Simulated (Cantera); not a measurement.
Cantera run:

```python
import numpy as np
import cantera as ct

gas_names = """
    NO O
""".split()
cond_names = """
    VO(s) VO(L) VN(s)
""".split()


# ... load() reads the species with a 1 bar reference pressure and builds the phases ...
species = {s.name: s for s in load("nasa_gas.yaml", gas_names) + load("nasa_condensed.yaml", cond_names)}
# Each term lists the table entries of one substance; the one whose range holds T is used.
reactions = {
    'VO + NO(g) = 2 O(g) + VN':
        [(-1, ['VO(s)', 'VO(L)']), (-1, ['NO']), (2, ['O']), (1, ['VN(s)'])],
}


def pick(names, T):
    return next(species[n] for n in names if species[n].thermo.min_temp <= T <= species[n].thermo.max_temp)


results = []
for label, terms in reactions.items():
    print(label)
    print("     T/K   dH/kJ  dS/(J/K)   dG/kJ   log10 K")
    for T in [300, 1498, 1598, 1698, 1798, 1898, 1998, 2098, 2198]:
        used = [(nu, pick(names, T)) for nu, names in terms]
        dH = sum(nu * s.thermo.h(T) for nu, s in used) / 1e6
        dS = sum(nu * s.thermo.s(T) for nu, s in used) / 1e3
        dG = dH - T * dS / 1e3
        logK = -dG * 1e6 / (ct.gas_constant * T * np.log(10))
        results.append((label, T, dH, dS, dG, logK, [s.name for _, s in used]))
        print(f"{T:8g} {dH:8.1f} {dS:8.1f} {dG:8.1f} {logK:8.2f}")
```

It prints:

```
VO + NO(g) = 2 O(g) + VN
     T/K   dH/kJ  dS/(J/K)   dG/kJ   log10 K
     300    621.7    109.6    588.8  -102.52
    1498    624.4    115.5    451.4   -15.74
    1598    624.0    115.3    439.8   -14.38
    1698    623.6    115.0    428.3   -13.18
    1798    623.1    114.7    416.8   -12.11
    1898    622.5    114.4    405.4   -11.16
    1998    621.8    114.1    393.9   -10.30
    2098    567.2     87.6    383.5    -9.55
    2198    567.9     87.9    374.7    -8.90
```

Standard-state values (1 bar) from the NASA 1993 polynomials, evaluated with Cantera. VN, VO: taken at fixed stoichiometry. Condensed species are held in their standard states even where they would react or evaporate.
